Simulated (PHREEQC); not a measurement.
Model water analysis in mg/kgw, 25 °C, pH 2.13, pe 9.8:

```json
[
 {"constituent": "Na", "mg/kgw": "678"},
 {"constituent": "K", "mg/kgw": "2.33"},
 {"constituent": "Ca", "mg/kgw": "466"},
 {"constituent": "Mg", "mg/kgw": "268"},
 {"constituent": "Cl", "mg/kgw": "344"},
 {"constituent": "S(6) as SO4", "mg/kgw": "3750"},
 {"constituent": "Cu(2)", "mg/kgw": "2.33"},
 {"constituent": "N(5) as NO3", "mg/kgw": "132"},
 {"constituent": "Fe(3)", "mg/kgw": "1.6"},
 {"constituent": "Zn", "mg/kgw": "35.4"}
]
```

Valence states are taken as typed.

Model: ion-association model, phreeqc.dat, run in PHREEQC.

Give the saturation index SI = log(IAP/K) of Goethite (FeOOH), Hematite (Fe2O3), Halite (NaCl), Gypsum (CaSO4:2H2O), Fe(OH)3(a) (Fe(OH)3), before anything precipitates. Which could form?

Goethite +0.69; Hematite +3.38; Halite -5.35; Gypsum -0.06; Fe(OH)3(a) -5.20. Supersaturated: Goethite, Hematite. (pH 2.13.)

A positive SI says that a solid can form, not how fast.
